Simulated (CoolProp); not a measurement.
A simple Rankine cycle with R1234yf: condensing at 299.15 K, boiler at 1.98 MPa, turbine inlet 356.6 K, turbine efficiency 0.75, pump efficiency 0.6, no recuperator. Each further row changes one setting.

Values from CoolProp's reference Helmholtz-energy equation of state, Lemmon 2022.

| case | thermal efficiency (%) | net work (kJ/kg) | heat in (kJ/kg) | turbine exit temperature (K) | volume ratio over the turbine |
|---|---|---|---|---|---|
| as stated | 7.2 | 13.3 | 183 | ___ | 3.14 |
| turbine inlet 376.6 K | 7.3 | ___ | ___ | 346.1 | ___ |
| condensing temperature 291.15 K | 8.5 | 16.6 | 194 | 317.7 | 3.97 |
| boiler pressure 1.39 MPa | 5.1 | 9.96 | 194 | 337.3 | ___ |
| turbine efficiency 0.65 | 6.1 | ___ | 183 | 325.4 | ___ |

Fill in the missing entries.


- as stated, turbine exit temperature (K): 323.4
- turbine inlet 376.6 K, net work (kJ/kg): 15.2
- turbine inlet 376.6 K, heat in (kJ/kg): 209
- turbine inlet 376.6 K, volume ratio over the turbine: 3.00
- boiler pressure 1.39 MPa, volume ratio over the turbine: 2.05
- turbine efficiency 0.65, net work (kJ/kg): 11.2
- turbine efficiency 0.65, volume ratio over the turbine: 3.17
